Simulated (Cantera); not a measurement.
**Premixed flame**

A freely propagating, adiabatic, planar premixed flame of 9.51 % CH₄, 19.0 % O₂, 71.5 % N₂, unburnt at 375 K and 2.30 bar; mixture-averaged transport, grid criteria slope 0.08 and curve 0.16, no radiation.

Model: GRI-Mech 3.0 (53 species, 325 reactions), integrated in Cantera. Burning velocities carry a grid error of a few per cent, more on coarse grids.

```
z (mm)   T (K)  u (m/s)     x CH₄     x O₂   x CH₂CO      x CO     x CH₃   x H₂O₂
-------  -----  -------  --------  -------  --------  --------  --------  -------
-0.674     375    0.407    0.0950    0.190     <1e-8   1.91e-6     <1e-8  1.28e-8
-0.449     377    0.410    0.0947    0.190     <1e-8   2.99e-5   1.70e-8  1.99e-7
-0.337     386    0.420    0.0940    0.189   8.47e-8  0.000180   9.24e-8  1.18e-6
-0.225     460    0.504    0.0891    0.183   1.78e-6   0.00169   1.11e-6  9.56e-6
-0.112     919     1.02    0.0615    0.145   3.59e-5    0.0140  0.000125  3.65e-5
-0.0562   1363     1.52    0.0331    0.102  0.000109    0.0289   0.00107  1.97e-5
0         1778     2.00   0.00684   0.0529  0.000111    0.0424   0.00153  1.65e-6
0.0562    1944     2.18  0.000303   0.0273   1.07e-5    0.0375  0.000129  5.51e-7
0.112     2002     2.23   6.33e-6   0.0198   2.62e-7    0.0288   3.17e-6  4.46e-7
0.225     2072     2.30     <1e-8   0.0154     <1e-8    0.0217     <1e-8  3.40e-7
0.449     2146     2.37     <1e-8   0.0121     <1e-8    0.0175     <1e-8  2.41e-7
0.899     2209     2.43     <1e-8  0.00926     <1e-8    0.0141     <1e-8  1.67e-7
1.80      2251     2.47     <1e-8  0.00716     <1e-8    0.0112     <1e-8  1.22e-7
```
x: mole fraction of selected species; z is measured from the peak of heat release.

```yaml
laminar_burning_velocity: 40.7 cm/s
thermal_thickness: 0.225 mm
peak x(CH₂CO): 0.000141
peak x(CO): 0.0429
peak x(CH₃): 0.00186
peak x(H₂O₂): 3.70e-5
```
